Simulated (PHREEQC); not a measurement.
HCl is added in steps, without added water, to 1 kg of water holding 0.0031 mol TMAH, 0.024 mol CO2 and 0.0042 mol K3PO4, at 25 °C. O2 is buffered at 0.21 atm. The system is closed to CO2. No solid was allowed to form.

Base run: PHREEQC, ion-association model, wateq4f.dat. Each further column changes one thing. The table gives HPO4-2 (mol/kgw).

```csv
HCl added (mol),base,Debye-Hückel limiting law,all activity coefficients set to 1,Davies equation for every ion,metal-ligand complexes left out
0,0.000547,0.000570,0.000446,0.000548,0.000548
0.00255,0.000378,0.000396,0.000305,0.000379,0.000379
0.0051,0.000243,0.000255,0.000195,0.000244,0.000244
0.00765,0.000133,0.000139,0.000106,0.000133,0.000133
0.00935,7.01e-5,7.36e-5,5.55e-5,7.03e-5,7.02e-5
0.0119,1.34e-6,1.47e-6,9.08e-7,1.37e-6,1.34e-6
0.01445,1.62e-7,1.83e-7,1.01e-7,1.66e-7,1.62e-7
0.017,7.18e-8,8.32e-8,4.17e-8,7.42e-8,7.18e-8
```

(CH3)4N+ isn't in the database: it is added as a free cation with an ion size of 4 Å. H3PO4, which wateq4f.dat lacks, is added to it with the constant of phreeqc.dat.
